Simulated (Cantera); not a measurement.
# Adiabatic ignition

An adiabatic, constant-pressure homogeneous reactor starts with 13.8 % C2H4, 17.2 % O2, 69.0 % N2, equivalence ratio 2.4, at 1800 K and 1.00 atm.

Model: GRI-Mech 3.0 (53 species, 325 reactions), integrated in Cantera. GRI-Mech 3.0 was tuned for natural gas; its chemistry of ethylene as a main component is partial and can be far from experiment.

| t (s) | T (K) | x C2H4 | x O2 | x CH3 | x OH | x CO |
|---|---|---|---|---|---|---|
| 4.00e-6 | 1799 | 0.137 | 0.172 | 7.54e-5 | 8.95e-6 | 0.000111 |
| 1.16e-5 | 2348 | 0.00976 | 0.0544 | 0.00578 | 0.00241 | 0.103 |
| 3.38e-5 | 2908 | 1.47e-5 | 1.44e-5 | 0.00116 | 0.00165 | 0.190 |
| 9.82e-5 | 2878 | 6.54e-7 | 8.15e-6 | 0.000243 | 0.00131 | 0.209 |
| 0.000285 | 2829 | 1.53e-12 | 1.44e-5 | 2.01e-8 | 0.00165 | 0.211 |
| 0.000830 | 2780 | <1e-12 | 2.67e-5 | 9.55e-11 | 0.00215 | 0.210 |
| 0.00241 | 2775 | <1e-12 | 2.90e-5 | 7.72e-11 | 0.00223 | 0.210 |
| 0.00701 | 2775 | <1e-12 | 2.91e-5 | 7.63e-11 | 0.00224 | 0.210 |
| 0.0204 | 2775 | <1e-12 | 2.91e-5 | 7.63e-11 | 0.00224 | 0.210 |
| 0.0592 | 2775 | <1e-12 | 2.91e-5 | 7.63e-11 | 0.00224 | 0.210 |
| 0.172 | 2775 | <1e-12 | 2.91e-5 | 7.63e-11 | 0.00224 | 0.210 |
| 0.500 | 2775 | <1e-12 | 2.91e-5 | 7.63e-11 | 0.00224 | 0.210 |
x: mole fraction; the columns are a selection and need not sum to one.

```yaml
time_of_steepest_temperature_rise: 12.1 µs
temperature at 0.500 s: 2775 K
equilibrium_temperature: 2775 K
x(C2H4) at 0.500 s: <1e-12 (gas-phase equilibrium <1e-12)
x(O2) at 0.500 s: 2.91e-5 (gas-phase equilibrium 2.91e-5)
x(CH3) at 0.500 s: 7.63e-11 (gas-phase equilibrium 8.28e-11)
```
